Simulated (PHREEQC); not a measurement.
PHREEQC input (ion-association model, wateq4f.dat):

```
SOLUTION 1
  temp 31
  units mol/kgw
  pH 7 charge
  S(-2) 0.13
  Na 0.13
  Cl 0.1257
  Zn 0.062
END
```

Output:

```
Initial solution 1.

-----------------------------Solution composition------------------------------

	Elements           Molality       Moles

	Cl                1.257e-01   1.257e-01
	Na                1.300e-01   1.300e-01
	S(-2)             1.300e-01   1.300e-01
	Zn                6.200e-02   6.200e-02

----------------------------Description of solution----------------------------

                                       pH  =   6.856      Charge balance
                                       pe  =   4.000
                        Activity of water  =   0.995
                 Ionic strength (mol/kgw)  =   1.300e-01
                       Mass of water (kg)  =   1.000e+00
                 Total alkalinity (eq/kg)  =   1.283e-01
                       Temperature (°C)  =  31.00
                  Electrical balance (eq)  =  -4.415e-12
 Percent error, 100*(Cat-|An|)/(Cat+|An|)  =  -0.00
                               Iterations  =   8
                                  Total H  = 1.111441e+02
                                  Total O  = 5.550622e+01

----------------------------Distribution of species----------------------------

                                               Log       Log       Log    mole V
   Species          Molality    Activity  Molality  Activity     Gamma  cm³/mol

   H+              1.712e-07   1.392e-07    -6.766    -6.856    -0.090      0.00
   OH-             1.502e-07   1.110e-07    -6.823    -6.955    -0.131     (0)
   H2O             5.551e+01   9.945e-01     1.744    -0.002     0.000     18.10
Cl            1.257e-01
   Cl-             1.257e-01   9.333e-02    -0.901    -1.030    -0.129     (0)
   ZnCl+           1.062e-11   7.948e-12   -10.974   -11.100    -0.126     (0)
   ZnCl2           7.719e-13   7.953e-13   -12.112   -12.099     0.013     (0)
   ZnOHCl          5.230e-13   5.389e-13   -12.282   -12.269     0.013     (0)
   ZnCl3-          1.153e-13   8.628e-14   -12.938   -13.064    -0.126     (0)
   ZnCl4-2         1.237e-14   4.228e-15   -13.907   -14.374    -0.466     (0)
H(0)          2.513e-25
   H2              1.256e-25   1.294e-25   -24.901   -24.888     0.013     (0)
Na            1.300e-01
   Na+             1.300e-01   9.947e-02    -0.886    -1.002    -0.116     (0)
O(0)          0.000e+00
   O2              0.000e+00   0.000e+00   -40.724   -40.711     0.013     (0)
S(-2)         1.300e-01
   Zn(HS)2         6.001e-02   6.183e-02    -1.222    -1.209     0.013     (0)
   HS-             2.307e-03   1.705e-03    -2.637    -2.768    -0.131     (0)
   Zn(HS)3-        1.993e-03   1.524e-03    -2.701    -2.817    -0.116     (0)
   H2S             1.700e-03   1.752e-03    -2.770    -2.757     0.013     (0)
   S-2             6.477e-09   2.213e-09    -8.189    -8.655    -0.466     (0)
Zn            6.200e-02
   Zn(HS)2         6.001e-02   6.183e-02    -1.222    -1.209     0.013     (0)
   Zn(HS)3-        1.993e-03   1.524e-03    -2.701    -2.817    -0.116     (0)
   Zn+2            6.632e-11   2.441e-11   -10.178   -10.612    -0.434     (0)
   ZnCl+           1.062e-11   7.948e-12   -10.974   -11.100    -0.126     (0)
   ZnCl2           7.719e-13   7.953e-13   -12.112   -12.099     0.013     (0)
   ZnOHCl          5.230e-13   5.389e-13   -12.282   -12.269     0.013     (0)
   ZnOH+           3.906e-13   2.987e-13   -12.408   -12.525    -0.116     (0)
   ZnCl3-          1.153e-13   8.628e-14   -12.938   -13.064    -0.126     (0)
   Zn(OH)2         1.522e-14   1.568e-14   -13.818   -13.805     0.013     (0)
   ZnCl4-2         1.237e-14   4.228e-15   -13.907   -14.374    -0.466     (0)
   Zn(OH)3-        4.631e-19   3.541e-19   -18.334   -18.451    -0.116     (0)
   Zn(OH)4-2       1.172e-24   4.009e-25   -23.931   -24.397    -0.466     (0)

------------------------------Saturation indices-------------------------------

  Phase               SI** log IAP   log K(304 K,   1 atm)

  H2(g)           -21.71    -24.89   -3.18  H2
  H2O(g)           -1.36     -0.00    1.36  H2O
  H2S(g)           -1.69     -2.76   -1.06  H2S
  Halite           -3.63     -2.03    1.60  NaCl
  O2(g)           -37.78    -40.71   -2.93  O2
  Sphalerite        4.97     -6.52  -11.50  ZnS
  Sulfur           14.26     -0.66  -14.91  S
  Wurtzite          3.08     -6.52   -9.61  ZnS
  Zincite(c)       -7.73      3.10   10.82  ZnO
  Zn(OH)2-a        -9.35      3.10   12.45  Zn(OH)2
  Zn(OH)2-b        -8.65      3.10   11.75  Zn(OH)2
  Zn(OH)2-c        -9.10      3.10   12.20  Zn(OH)2
  Zn(OH)2-e        -8.40      3.10   11.50  Zn(OH)2
  Zn(OH)2-g        -8.61      3.10   11.71  Zn(OH)2
  Zn2(OH)3Cl      -16.89     -1.69   15.20  Zn2(OH)3Cl
  Zn5(OH)8Cl2     -38.79     -0.29   38.50  Zn5(OH)8Cl2
  ZnCl2           -19.45    -12.67    6.78  ZnCl2
  ZnMetal         -43.84    -18.61   25.23  Zn
  ZnO(a)           -8.21      3.10   11.31  ZnO
  ZnS(a)            2.47     -6.52   -9.00  ZnS

**For a gas, SI = log10(fugacity). Fugacity = pressure * phi / 1 atm.
  For ideal gases, phi = 1.
```

No solid was allowed to form. Examples of supersaturated solids here: ZnS(a), Sphalerite (slow to form). Others may be too. The polysulfide entries of wateq4f.dat were taken out for this run. Rows of some solids may be left out of the saturation table. The pe isn't typed and stays at its default of 4, so the indices of metals, sulfur and redox gases mean little.
